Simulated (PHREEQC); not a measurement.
PHREEQC input (ion-association model, wateq4f.dat):

```
SOLUTION 1
  temp 25
  units mg/L
  pH 2.57
  pe 12.1
  Na 95.3
  K 8.79
  Ca 125
  Mg 47.9
  Cl 30.5
  S(6) 1140 as SO4
  Zn 0.113
  Al 53.7
  Ni 3.63
  O(0) 0.102
  Sr 0.292
  Br 1.32
END
```

Output:

```
Initial solution 1.

-----------------------------Solution composition------------------------------

	Elements           Molality       Moles

	Al                1.993e-03   1.993e-03
	Br                1.654e-05   1.654e-05
	Ca                3.123e-03   3.123e-03
	Cl                8.616e-04   8.616e-04
	K                 2.251e-04   2.251e-04
	Mg                1.973e-03   1.973e-03
	Na                4.152e-03   4.152e-03
	Ni                6.192e-05   6.192e-05
	O(0)              6.385e-06   6.385e-06
	S(6)              1.189e-02   1.189e-02
	Sr                3.338e-06   3.338e-06
	Zn                1.731e-06   1.731e-06

----------------------------Description of solution----------------------------

                                       pH  =   2.570
                                       pe  =  12.100
                        Activity of water  =   1.000
                 Ionic strength (mol/kgw)  =   2.863e-02
                       Mass of water (kg)  =   1.000e+00
                 Total alkalinity (eq/kg)  =  -4.271e-03
                       Temperature (°C)  =  25.00
                  Electrical balance (eq)  =   3.062e-04
 Percent error, 100*(Cat-|An|)/(Cat+|An|)  =   0.91
                               Iterations  =  10
                                  Total H  = 1.110167e+02
                                  Total O  = 5.555376e+01

---------------------------------Redox couples---------------------------------

	Redox couple             pe  Eh (volts)

	O(-2)/O(0)          17.5768      1.0398

----------------------------Distribution of species----------------------------

                                               Log       Log       Log    mole V
   Species          Molality    Activity  Molality  Activity     Gamma  cm³/mol

   H+              3.073e-03   2.692e-03    -2.512    -2.570    -0.058      0.00
   OH-             4.391e-12   3.718e-12   -11.357   -11.430    -0.072     (0)
   H2O             5.551e+01   9.996e-01     1.744    -0.000     0.000     18.07
Al            1.993e-03
   AlSO4+          1.473e-03   1.256e-03    -2.832    -2.901    -0.069     (0)
   Al+3            3.399e-04   1.032e-04    -3.469    -3.986    -0.518     (0)
   Al(SO4)2-       1.793e-04   1.529e-04    -3.746    -3.815    -0.069     (0)
   AlOH+2          7.016e-07   3.807e-07    -6.154    -6.419    -0.266     (0)
   AlHSO4+2        5.683e-07   2.998e-07    -6.245    -6.523    -0.278     (0)
   Al(OH)2+        1.291e-09   1.108e-09    -8.889    -8.955    -0.066     (0)
   Al(OH)3         6.024e-14   6.064e-14   -13.220   -13.217     0.003     (0)
   Al(OH)4-        4.976e-17   4.244e-17   -16.303   -16.372    -0.069     (0)
Br            1.654e-05
   Br-             1.654e-05   1.410e-05    -4.781    -4.851    -0.069     (0)
   NiBr+           1.225e-09   1.044e-09    -8.912    -8.981    -0.069     (0)
   ZnBr+           2.722e-12   2.320e-12   -11.565   -11.635    -0.069     (0)
   ZnBr2           1.294e-17   1.302e-17   -16.888   -16.885     0.003     (0)
Ca            3.123e-03
   Ca+2            2.197e-03   1.192e-03    -2.658    -2.924    -0.265     (0)
   CaSO4           9.098e-04   9.158e-04    -3.041    -3.038     0.003     (0)
   CaHSO4+         1.694e-05   1.444e-05    -4.771    -4.840    -0.069     (0)
   CaOH+           8.529e-14   7.349e-14   -13.069   -13.134    -0.065     (0)
Cl            8.616e-04
   Cl-             8.615e-04   7.302e-04    -3.065    -3.137    -0.072     (0)
   NiCl+           5.041e-08   4.296e-08    -7.297    -7.367    -0.069     (0)
   ZnCl+           1.447e-09   1.230e-09    -8.840    -8.910    -0.071     (0)
   NiCl2           1.132e-10   1.139e-10    -9.946    -9.943     0.003     (0)
   ZnCl2           9.340e-13   9.402e-13   -12.030   -12.027     0.003     (0)
   ZnOHCl          5.581e-15   5.618e-15   -14.253   -14.250     0.003     (0)
   ZnCl3-          9.063e-16   7.703e-16   -15.043   -15.113    -0.071     (0)
   ZnCl4-2         5.251e-19   2.819e-19   -18.280   -18.550    -0.270     (0)
H(0)          6.429e-33
   H2              3.215e-33   3.236e-33   -32.493   -32.490     0.003     (0)
K             2.251e-04
   K+              2.193e-04   1.859e-04    -3.659    -3.731    -0.072     (0)
   KSO4-           5.858e-06   5.027e-06    -5.232    -5.299    -0.066     (0)
Mg            1.973e-03
   Mg+2            1.321e-03   7.280e-04    -2.879    -3.138    -0.259     (0)
   MgSO4           6.526e-04   6.570e-04    -3.185    -3.182     0.003     (0)
   MgOH+           1.136e-12   9.816e-13   -11.945   -12.008    -0.063     (0)
Na            4.152e-03
   Na+             4.073e-03   3.479e-03    -2.390    -2.459    -0.068     (0)
   NaSO4-          7.822e-05   6.713e-05    -4.107    -4.173    -0.066     (0)
Ni            6.192e-05
   Ni+2            4.440e-05   2.342e-05    -4.353    -4.630    -0.278     (0)
   NiSO4           1.747e-05   1.758e-05    -4.758    -4.755     0.003     (0)
   NiCl+           5.041e-08   4.296e-08    -7.297    -7.367    -0.069     (0)
   Ni(SO4)2-2      6.890e-09   3.635e-09    -8.162    -8.439    -0.278     (0)
   NiBr+           1.225e-09   1.044e-09    -8.912    -8.981    -0.069     (0)
   NiCl2           1.132e-10   1.139e-10    -9.946    -9.943     0.003     (0)
   NiOH+           1.409e-12   1.201e-12   -11.851   -11.921    -0.069     (0)
   Ni(OH)2         3.209e-19   3.231e-19   -18.494   -18.491     0.003     (0)
   Ni(OH)3-        1.408e-27   1.200e-27   -26.851   -26.921    -0.069     (0)
O(0)          6.385e-06
   O2              3.192e-06   3.213e-06    -5.496    -5.493     0.003     (0)
S(6)          1.189e-02
   SO4-2           7.190e-03   3.850e-03    -2.143    -2.415    -0.271     (0)
   AlSO4+          1.473e-03   1.256e-03    -2.832    -2.901    -0.069     (0)
   HSO4-           1.181e-03   1.007e-03    -2.928    -2.997    -0.069     (0)
   CaSO4           9.098e-04   9.158e-04    -3.041    -3.038     0.003     (0)
   MgSO4           6.526e-04   6.570e-04    -3.185    -3.182     0.003     (0)
   Al(SO4)2-       1.793e-04   1.529e-04    -3.746    -3.815    -0.069     (0)
   NaSO4-          7.822e-05   6.713e-05    -4.107    -4.173    -0.066     (0)
   NiSO4           1.747e-05   1.758e-05    -4.758    -4.755     0.003     (0)
   CaHSO4+         1.694e-05   1.444e-05    -4.771    -4.840    -0.069     (0)
   KSO4-           5.858e-06   5.027e-06    -5.232    -5.299    -0.066     (0)
   SrSO4           9.644e-07   9.708e-07    -6.016    -6.013     0.003     (0)
   AlHSO4+2        5.683e-07   2.998e-07    -6.245    -6.523    -0.278     (0)
   ZnSO4           5.609e-07   5.646e-07    -6.251    -6.248     0.003     (0)
   Zn(SO4)2-2      3.349e-08   1.767e-08    -7.475    -7.753    -0.278     (0)
   Ni(SO4)2-2      6.890e-09   3.635e-09    -8.162    -8.439    -0.278     (0)
Sr            3.338e-06
   Sr+2            2.373e-06   1.293e-06    -5.625    -5.888    -0.264     (0)
   SrSO4           9.644e-07   9.708e-07    -6.016    -6.013     0.003     (0)
   SrOH+           2.878e-17   2.463e-17   -16.541   -16.608    -0.068     (0)
Zn            1.731e-06
   Zn+2            1.135e-06   6.256e-07    -5.945    -6.204    -0.259     (0)
   ZnSO4           5.609e-07   5.646e-07    -6.251    -6.248     0.003     (0)
   Zn(SO4)2-2      3.349e-08   1.767e-08    -7.475    -7.753    -0.278     (0)
   ZnCl+           1.447e-09   1.230e-09    -8.840    -8.910    -0.071     (0)
   ZnBr+           2.722e-12   2.320e-12   -11.565   -11.635    -0.069     (0)
   ZnCl2           9.340e-13   9.402e-13   -12.030   -12.027     0.003     (0)
   ZnOH+           2.989e-13   2.548e-13   -12.524   -12.594    -0.069     (0)
   ZnOHCl          5.581e-15   5.618e-15   -14.253   -14.250     0.003     (0)
   ZnCl3-          9.063e-16   7.703e-16   -15.043   -15.113    -0.071     (0)
   ZnBr2           1.294e-17   1.302e-17   -16.888   -16.885     0.003     (0)
   Zn(OH)2         1.079e-18   1.086e-18   -17.967   -17.964     0.003     (0)
   ZnCl4-2         5.251e-19   2.819e-19   -18.280   -18.550    -0.270     (0)
   Zn(OH)3-        1.497e-27   1.276e-27   -26.825   -26.894    -0.069     (0)
   Zn(OH)4-2       1.423e-37   7.509e-38   -36.847   -37.124    -0.278     (0)

------------------------------Saturation indices-------------------------------

  Phase               SI** log IAP   log K(298 K,   1 atm)

  Al(OH)3(a)       -7.08      3.72   10.80  Al(OH)3
  AlumK            -7.38    -12.55   -5.17  KAl(SO4)2:12H2O
  Alunite          -3.70     -5.10   -1.40  KAl3(SO4)2(OH)6
  Basaluminite    -15.36      7.34   22.70  Al4(OH)10SO4
  Bianchite        -6.85     -8.62   -1.76  ZnSO4:6H2O
  Boehmite         -4.86      3.72    8.58  AlOOH
  Brucite         -14.84      2.00   16.84  Mg(OH)2
  Bunsenite       -11.94      0.51   12.45  NiO
  Celestite        -1.67     -8.30   -6.63  SrSO4
  Diaspore         -3.16      3.72    6.88  AlOOH
  Epsomite         -3.41     -5.55   -2.14  MgSO4:7H2O
  Gibbsite         -4.39      3.72    8.11  Al(OH)3
  Goslarite        -6.66     -8.62   -1.96  ZnSO4:7H2O
  Gypsum           -0.76     -5.34   -4.58  CaSO4:2H2O
  H2(g)           -29.34    -32.49   -3.15  H2
  H2O(g)           -1.51     -0.00    1.51  H2O
  Halite           -7.18     -5.60    1.58  NaCl
  Jurbanite        -0.60     -3.83   -3.23  AlOHSO4
  Mirabilite       -6.22     -7.33   -1.11  Na2SO4:10H2O
  Morenosite       -4.69     -7.05   -2.36  NiSO4:7H2O
  Ni(OH)2         -10.29      0.51   10.80  Ni(OH)2
  Ni4(OH)6SO4     -37.52     -5.52   32.00  Ni4(OH)6SO4
  O2(g)            -2.60     -5.49   -2.89  O2
  Portlandite     -20.58      2.22   22.80  Ca(OH)2
  Retgersite       -5.01     -7.05   -2.04  NiSO4:6H2O
  Thenardite       -7.15     -7.33   -0.18  Na2SO4
  Zincite(c)      -12.20     -1.06   11.14  ZnO
  Zincosite       -11.63     -8.62    3.01  ZnSO4
  Zn(OH)2-a       -13.51     -1.06   12.45  Zn(OH)2
  Zn(OH)2-b       -12.81     -1.06   11.75  Zn(OH)2
  Zn(OH)2-c       -13.26     -1.06   12.20  Zn(OH)2
  Zn(OH)2-e       -12.56     -1.06   11.50  Zn(OH)2
  Zn(OH)2-g       -12.77     -1.06   11.71  Zn(OH)2
  Zn2(OH)2SO4     -17.18     -9.68    7.50  Zn2(OH)2SO4
  Zn2(OH)3Cl      -23.03     -7.83   15.20  Zn2(OH)3Cl
  Zn3O(SO4)2      -37.32    -18.30   19.02  ZnO:2ZnSO4
  Zn4(OH)6SO4     -40.21    -11.81   28.40  Zn4(OH)6SO4
  Zn5(OH)8Cl2     -55.23    -16.73   38.50  Zn5(OH)8Cl2
  ZnBr2:2H2O      -21.12    -15.91    5.21  ZnBr2:2H2O
  ZnCl2           -19.51    -12.48    7.03  ZnCl2
  ZnMetal         -56.16    -30.40   25.76  Zn
  ZnO(a)          -12.37     -1.06   11.31  ZnO
  ZnSO4:H2O        -8.05     -8.62   -0.57  ZnSO4:H2O

**For a gas, SI = log10(fugacity). Fugacity = pressure * phi / 1 atm.
  For ideal gases, phi = 1.
```

No solid was allowed to form. Complexes and solids missing from the database can't appear. Rows of some solids may be left out of the saturation table.
